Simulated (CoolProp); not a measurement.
Values from CoolProp's reference Helmholtz-energy equation of state, Akasaka 2012.

Question: For CF3OCH3 (HFE-143m), give the phase and the cv (kJ/(kg K)), speed of sound (m/s) at 116.85 °C and 0.101 MPa; 141.85 °C and 0.101 MPa; 146.85 °C and 0.101 MPa.

Answer: 
- 116.85 °C and 0.101 MPa: gas; cv 0.992, speed of sound 186
- 141.85 °C and 0.101 MPa: gas; cv 1.03, speed of sound 192
- 146.85 °C and 0.101 MPa: gas; cv 1.04, speed of sound 193
